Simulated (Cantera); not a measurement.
What does this Cantera script print?

```python
import numpy as np
import cantera as ct

gas_names = """
    O2 F2
""".split()
cond_names = """
    Sr(L) SrF2(s) SrO(s)
""".split()


# ... load() reads the species with a 1 bar reference pressure and builds the phases ...
species = {s.name: s for s in load("nasa_gas.yaml", gas_names) + load("nasa_condensed.yaml", cond_names)}
T = 1200
g = {n: (s.thermo.h(T) - T * s.thermo.s(T)) / (ct.gas_constant * T * np.log(10)) for n, s in species.items()}
valid = cond_names  # the entries whose range holds T


def stable(la, lb):
    # potentials (over RT ln 10) of the two non-metals from log10 p(O2) and log10 p(F2) in bar
    mu = {}
    mu["O"] = (g["O2"] + la) / 2
    mu["F"] = (g["F2"] + lb) / 2
    cost = {}
    for n in valid:
        c = species[n].composition
        cost[n] = (g[n] - sum(c.get(e, 0) * m for e, m in mu.items())) / c["Sr"]
    return min(cost, key=cost.get)


results = []
for lb in [0, -2.2, -4.4, -6.5, -8.7, -10.9, -13.1, -15.3, -17.5, -19.6, -21.8, -24]:
    row = [stable(la, lb) for la in [-23, -21.6, -20.3, -18.9, -17.6, -16.2, -14.9, -13.5, -12.2, -10.8, -9.5, -8.1, -6.8, -5.4, -4.1, -2.7, -1.4, 0]]
    results.append(row)
    print(f"{lb:6.1f}  " + " ".join(f"{valid.index(n):x}" for n in row))
print("key: " + ", ".join(f"{i:x} {n}" for i, n in enumerate(valid)))
```

Result:

```
   0.0  1 1 1 1 1 1 1 1 1 1 1 1 1 1 1 1 1 1
  -2.2  1 1 1 1 1 1 1 1 1 1 1 1 1 1 1 1 1 1
  -4.4  1 1 1 1 1 1 1 1 1 1 1 1 1 1 1 1 1 1
  -6.5  1 1 1 1 1 1 1 1 1 1 1 1 1 1 1 1 1 1
  -8.7  1 1 1 1 1 1 1 1 1 1 1 1 1 1 1 1 1 1
 -10.9  1 1 1 1 1 1 1 1 1 1 1 1 1 1 1 1 1 1
 -13.1  1 1 1 1 1 1 1 1 1 1 1 1 1 1 1 1 1 1
 -15.3  1 1 1 1 1 1 1 1 1 1 1 1 1 1 1 1 1 1
 -17.5  1 1 1 1 1 1 1 1 1 1 1 1 1 1 1 1 1 1
 -19.6  1 1 1 1 1 1 1 1 1 1 1 1 1 1 1 1 1 1
 -21.8  1 1 1 1 1 1 1 1 1 1 1 1 1 1 1 1 1 1
 -24.0  1 1 1 1 1 1 1 1 1 1 1 1 1 1 1 1 1 2
key: 0 Sr(L), 1 SrF2(s), 2 SrO(s)
```

Cantera with NASA thermochemical tables; ideal gases at 1 bar, condensed phases pure. Not in the tables: the peroxide, oxide halides.
